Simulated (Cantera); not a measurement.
# Stirred combustor or abatement burner

A perfectly stirred reactor is fed with C2H6 : O2 : N2 = 1 : 2.33 : 8.77 (molar parts), equivalence ratio 1.5, at 1300000 Pa; it is adiabatic with a 598 K inlet, and is followed from long to short residence time, starting on the burning branch (τ in s: 0.15, 0.059, 0.023, 0.0087, 0.0034, 0.0013, 0.0005, 0.00019, 7.5e-05, 2.9e-05).

Detailed kinetics in Cantera: GRI-Mech 3.0 (53 species, 325 reactions). The pressure lies above the range GRI-Mech 3.0 was tuned for (to about 10 atm).

```tsv
τ (s)	T (K)	x C2H6	x O2	x H2	x CO	x O	x HCN
0.15	2178	9.37e-8	1.20e-5	0.0676	0.102	4.97e-7	3.12e-6
0.059	2178	2.40e-7	2.87e-5	0.0672	0.102	5.66e-7	8.27e-6
0.023	2179	6.32e-7	6.99e-5	0.0665	0.101	6.85e-7	2.18e-5
0.0087	2180	1.73e-6	0.000174	0.0648	0.0995	9.39e-7	5.01e-5
0.0034	2181	4.54e-6	0.000407	0.0620	0.0972	1.48e-6	8.63e-5
0.0013	2180	1.18e-5	0.000933	0.0582	0.0940	2.72e-6	0.000115
0.00050	2171	3.01e-5	0.00202	0.0542	0.0908	5.49e-6	0.000125
0.00019	2147	7.82e-5	0.00425	0.0505	0.0885	1.17e-5	0.000112
7.5e-5	2095	0.000217	0.00889	0.0473	0.0875	2.42e-5	7.36e-5
2.9e-5	1846	0.00177	0.0327	0.0441	0.0864	4.01e-5	4.31e-6
```
x: mole fraction; the columns are a selection and need not sum to one.
